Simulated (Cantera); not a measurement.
**Ignition delay**

Mixture: 8.34 % C2H4, 19.3 % O2, 72.4 % N2, at 9.87 atm, adiabatic and at constant pressure. Ignition delay is the time to a rise of 400 K.

Model: GRI-Mech 3.0 (53 species, 325 reactions), integrated in Cantera. GRI-Mech 3.0 was tuned for natural gas; its chemistry of ethylene as a main component is partial and can be far from experiment.

| T0 (K) | delay (ms) |
|---|---|
| 1248 | 0.295 |
| 1298 | 0.0987 |
| 1348 | 0.0367 |
| 1398 | 0.0158 |
| 1448 | 0.00842 |
| 1498 | 0.00536 |
| 1548 | 0.00380 |
| 1598 | 0.00288 |
| 1648 | 0.00228 |

```yaml
apparent activation energy between 1548 and 1648 K: 110 kJ/mol
```
